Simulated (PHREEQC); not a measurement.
Make-up at 25 °C: 5.7 mol/kgw NaBr, 0.066 mol/kgw MgSO4 and 4.7e-05 mol/kgw H4SiO4. It is in equilibrium with CO2 at log p = -3.4 (atm). Otherwise closed; pH follows from the charge balance.

All values are PHREEQC results (Pitzer model, pitzer.dat), not measurements.

Q: Give the saturation index SI = log(IAP/K) of Magnesite (MgCO3), Kieserite (MgSO4:H2O), SiO2(a) (SiO2), before anything precipitates. Which could form?

A: Magnesite -3.97; Kieserite -3.30; SiO2(a) -1.13. All of them are undersaturated. (pH 4.92.)

In brines, pH and single-ion activities rest on the MacInnes convention.

A positive SI says that a solid can form, not how fast.
